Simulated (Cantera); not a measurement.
**SiHCl3 + C2H2 + H2 (silicon carbide growth)**

A closed system holds: 1 mol SiHCl3, 0.019 mol C2H2, 13 mol H2.

Equilibrium computed with Cantera from the NASA thermochemical tables; the gas is ideal and each condensed phase is pure. Candidate condensed phases: C, C6H6, C7H8, C8H18, Si, SiC; 109 gas species. Mutual solubility and eutectic melting of coexisting phases are not modelled. The tables' values for SiCl3 are old estimates. Rates play no part.

Stable condensed phases:

```
T in °C \ P in Pa
            100    270    720   1900   5200  14000  37000 100000
   2200       A      A      A      A      A      A      B      B
   2150       A      A      A      A      A      C      B      B
   2100       A      A      A      A      A      B      B      B
   2050       A      A      A      A      D      B      B      B
   2000       A      A      A      A      B      B      B      B
   1950       A      A      A      D      B      B      B      B
   1900       A      A      D      B      B      B      B      B
   1850       A      D      D      B      B      B      B      B
   1800       D      D      B      B      B      B      B      B
   1750       D      D      B      B      B      B      B      B
   1700       D      B      B      B      B      B      B      B
```

A: gas only; B: Si + SiC; C: Si; D: SiC.
